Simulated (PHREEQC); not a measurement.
Part of a PHREEQC output (ion-association model, phreeqc.dat) (species under 1e-09 mol/kgw left out):

```
Initial solution 1.

-----------------------------Solution composition------------------------------

	Elements           Molality       Moles

	F                 9.900e-02   9.900e-02
	S(6)              1.200e-03   1.200e-03
	Si                3.500e-04   3.500e-04
	Tma               2.000e-03   2.000e-03

----------------------------Description of solution----------------------------

                                       pH  =   2.027      Charge balance
                                       pe  =   4.000
    Specific Conductance (µS/cm,  20°C)  = 3428
                        Density (g/cm³)  =   0.99933
                               Volume (L)  =   1.00292
                        Activity of water  =   0.998
                 Ionic strength (mol/kgw)  =   1.351e-02
                       Mass of water (kg)  =   1.000e+00
                 Total alkalinity (eq/kg)  =  -9.940e-02
                       Temperature (°C)  =  20.00
                  Electrical balance (eq)  =  -1.160e-14
 Percent error, 100*(Cat-|An|)/(Cat+|An|)  =  -0.00
                               Iterations  =  17
                                  Total H  = 1.111104e+02
                                  Total O  = 5.551102e+01

----------------------------Distribution of species----------------------------

                                               Log       Log       Log    mole V
   Species          Molality    Activity  Molality  Activity     Gamma  cm³/mol

   H+              1.041e-02   9.408e-03    -1.983    -2.027    -0.044      0.00
   H2O             5.551e+01   9.982e-01     1.744    -0.001     0.000     18.05
F             9.900e-02
   HF              8.483e-02   8.510e-02    -1.071    -1.070     0.001     12.26
   F-              7.429e-03   6.593e-03    -2.129    -2.181    -0.052     -1.31
   HF2-            2.320e-03   2.064e-03    -2.635    -2.685    -0.051     21.89
   SiF6-2          3.500e-04   2.221e-04    -3.456    -3.653    -0.198     42.53
S(6)          1.200e-03
   SO4-2           7.569e-04   4.797e-04    -3.121    -3.319    -0.198     14.10
   HSO4-           4.431e-04   3.943e-04    -3.354    -3.404    -0.051     39.98
Si            3.500e-04
   SiF6-2          3.500e-04   2.221e-04    -3.456    -3.653    -0.198     42.53
Tma           2.000e-03
   Tma+            2.000e-03   1.778e-03    -2.699    -2.750    -0.051     (0)

------------------------------Saturation indices-------------------------------

  Phase               SI** log IAP   log K(293 K,   1 atm)

  Chalcedony       -9.24    -12.85   -3.61  SiO2
  H2(g)           -12.09    -15.18   -3.09  H2
  H2O(g)           -1.63     -0.00    1.63  H2O
  O2(g)           -60.81    -63.66   -2.85  O2
  Quartz           -8.79    -12.85   -4.06  SiO2
  SiO2(a)         -10.09    -12.85   -2.75  SiO2

**For a gas, SI = log10(fugacity). Fugacity = pressure * phi / 1 atm.
  For ideal gases, phi = 1.
```

Problem. What share of the S does its main species hold, and what mean charge does dissolved S carry?

Solution. SO4-2 holds 63 % of the S; over all its species the charge per S is -1.63.

No solid was allowed to form. Species that the database lacks are ignored. (CH3)4N+ isn't in the database: it is added as a free cation with an ion size of 4 Å. SiF6-2 is the database's only silicon fluoride. Rows of some solids may be left out of the saturation table. The pe isn't typed and stays at its default of 4, so the indices of metals, sulfur and redox gases mean little. The printed conductance leaves out ions that have no diffusion coefficient in the database.
